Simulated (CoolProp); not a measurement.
The fluid at 295 K and 0.165 MPa is throttled through a valve to 0.046 MPa with no heat exchange. The same conditions are run with several fluids, on thermodynamics alone (safety and materials aside).

Values from CoolProp's reference Helmholtz-energy equation of state of each fluid (fluorine: de Reuck 1990; R115: Lemmon 2016; CF4 (R14): Platzer 1990; CHF3 (R23): Penoncello 2003; R142b: Lemmon 2006). The equations of Platzer and Polt are older, rougher fits.

### Question
Rank fluorine, R115, CF4 (R14), CHF3 (R23), R142b by temperature change (K), highest first.

### Answer
fluorine (-0.2), CF4 (R14) (-0.7), CHF3 (R23) (-1.6), R115 (-1.7), R142b (-3.4)

```json
[
 {"fluid": "fluorine", "final density (kg/m³)": "0.713"},
 {"fluid": "R115", "final density (kg/m³)": "2.94"},
 {"fluid": "CF4 (R14)", "final density (kg/m³)": "1.66"},
 {"fluid": "CHF3 (R23)", "final density (kg/m³)": "1.33"},
 {"fluid": "R142b", "final density (kg/m³)": "1.93"}
]
```
